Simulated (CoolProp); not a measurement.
A single-stage vapour-compression cycle with the fluid: evaporating at 293.15 K (dew point), condensing at 328.15 K (bubble point), superheat 0 K, subcooling 8 K, compressor efficiency 0.8, no pressure losses. The same conditions are run with several fluids, on thermodynamics alone (safety and materials aside).

Computed with CoolProp (reference Helmholtz-energy equation of state of each fluid (propane: Lemmon 2009; CF3OCH3 (HFE-143m): Akasaka 2012; c-C4F8 (RC318): Platzer 1990; sulfur dioxide: Gao 2016; R1234ze(Z): Akasaka 2019; chlorine: Thol 2021)). The equations of Platzer and Polt are older, rougher fits.

Rank propane, CF3OCH3 (HFE-143m), c-C4F8 (RC318), sulfur dioxide, R1234ze(Z), chlorine by cooling COP, highest first.

R1234ze(Z) (6.15), sulfur dioxide (6.09), chlorine (5.98), CF3OCH3 (HFE-143m) (5.80), propane (5.66), c-C4F8 (RC318) (5.62)

```
fluid               pressure ratio  discharge temperature (K)  refrigerating effect (kJ/kg)  volumetric capacity (kJ/m³)
------------------  --------------  -------------------------  ----------------------------  ---------------------------
propane                       2.28                      335.4                           269                         4860
CF3OCH3 (HFE-143m)            2.56                      332.2                           141                         3340
c-C4F8 (RC318)                2.78                      328.1                          75.7                         1810
sulfur dioxide                2.92                      380.5                           323                         2990
R1234ze(Z)                    3.03                      333.6                           174                         1300
chlorine                      2.39                      377.6                           224                         4890
```

The compression ends wet for: c-C4F8 (RC318).
